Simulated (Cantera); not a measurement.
Source: NASA polynomial tables (part measured, part estimated), evaluated in Cantera. Values are per mole of reaction as written; species without (g) are pure solids or liquids, kept so even where they would boil at 1 bar.

2 Cr + 2 NH3(g) = 2 CrN + 3 H2(g), with ΔH° = -142.6 kJ and ΔS° = 34.1 J/K at 300 K.

Problem. How far is the shortcut ΔG° ≈ ΔH°(300 K) − T·ΔS°(300 K) from the full temperature-dependent value at 1098, 1248, 1398, 1548, 1698, 1848 K?

Solution. 
| T (K) | shortcut (kJ) | full (kJ) | difference (kJ) | difference in log10 K |
|---|---|---|---|---|
| 1098 | -180.1 | -212.1 | 32.0 | -1.52 |
| 1248 | -185.2 | -225.9 | 40.7 | -1.70 |
| 1398 | -190.3 | -239.9 | 49.6 | -1.85 |
| 1548 | -195.4 | -253.8 | 58.4 | -1.97 |
| 1698 | -200.5 | -267.7 | 67.2 | -2.07 |
| 1848 | -205.7 | -281.4 | 75.8 | -2.14 |
The shortcut ignores the heat-capacity change of the reaction.
